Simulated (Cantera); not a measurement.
Input (Python, Cantera):

```python
import numpy as np
import cantera as ct

gas = ct.Solution("gri30.yaml")
gas.TPX = 375, 1000000, {'C2H6': 1, 'O2': 5.07, 'N2': 19.1}
flame = ct.FreeFlame(gas, width=0.008)
flame.set_refine_criteria(ratio=3, slope=0.08, curve=0.16)
flame.transport_model = "mixture-averaged"
flame.solve(loglevel=0, auto=True)
flame.transport_model = "multicomponent"
flame.soret_enabled = False
flame.solve(loglevel=0, refine_grid=True)
z, T = flame.grid, flame.T
thick = (T[-1] - T[0]) / np.gradient(T, z).max()
show = ['C2H6', 'O2', 'CH2O', 'CO', 'NO2', 'CO2']
print(f"laminar burning velocity  {flame.velocity[0] * 100:.3f} cm/s")
print(f"burnt temperature         {T[-1]:.1f} K")
print(f"thermal thickness         {thick * 1e3:.4f} mm")
print(f"grid points               {len(z)}")
z0 = z[flame.heat_release_rate.argmax()]
print(f"{'z/mm':>9s}{'T/K':>9s}{'u/(m/s)':>9s}" + "".join(f"{s:>11s}" for s in show))
rows = []
for k in (-3, -2, -1.5, -1, -0.5, -0.25, 0, 0.25, 0.5, 1, 2, 4, 8):
    zz = z0 + k * thick
    rows.append([k * thick, np.interp(zz, z, T), np.interp(zz, z, flame.velocity),
                 *(np.interp(zz, z, flame.X[gas.species_index(s)]) for s in show)])
    print(f"{rows[-1][0] * 1e3:9.3f}{rows[-1][1]:9.1f}{rows[-1][2]:9.3f}" + "".join(f"{x:11.3e}" for x in rows[-1][3:]))
```

Output:

```
laminar burning velocity  14.973 cm/s
burnt temperature         1923.8 K
thermal thickness         0.1013 mm
grid points               144
     z/mm      T/K  u/(m/s)       C2H6         O2       CH2O         CO        NO2        CO2
   -0.304    376.4    0.150  3.971e-02  2.013e-01  2.340e-07  1.770e-05  7.398e-10  6.603e-06
   -0.203    383.6    0.153  3.965e-02  2.006e-01  2.001e-06  1.147e-04  5.719e-09  5.703e-05
   -0.152    409.2    0.164  3.938e-02  1.984e-01  1.123e-05  4.836e-04  2.881e-08  3.244e-04
   -0.101    533.8    0.215  3.725e-02  1.877e-01  7.917e-05  2.439e-03  1.767e-07  2.367e-03
   -0.051    940.8    0.384  2.538e-02  1.510e-01  4.141e-04  9.863e-03  6.948e-07  1.328e-02
   -0.025   1283.7    0.528  1.115e-02  1.173e-01  7.468e-04  1.707e-02  6.370e-07  2.614e-02
    0.000   1636.1    0.676  3.910e-04  8.209e-02  2.954e-04  2.263e-02  8.040e-08  4.485e-02
    0.025   1791.4    0.737  1.578e-07  6.793e-02  8.856e-06  1.427e-02  3.267e-08  6.110e-02
    0.051   1851.9    0.758  3.291e-11  6.375e-02  1.859e-07  7.397e-03  3.795e-08  6.934e-02
    0.101   1897.2    0.774  1.088e-15  6.128e-02  4.779e-10  2.505e-03  4.231e-08  7.501e-02
    0.203   1917.8    0.782 -3.656e-16  6.044e-02  1.185e-12  5.670e-04  3.221e-08  7.722e-02
    0.405   1923.2    0.784 -6.469e-17  6.029e-02  2.476e-13  1.201e-04  2.249e-08  7.773e-02
    0.810   1923.8    0.784 -5.042e-18  6.028e-02  1.462e-13  7.055e-05  2.256e-08  7.778e-02
```

Cantera simulation using GRI-Mech 3.0 (53 species, 325 reactions); the numbers are that mechanism's predictions, not measurements. Burning velocities carry a grid error of a few per cent, more on coarse grids.
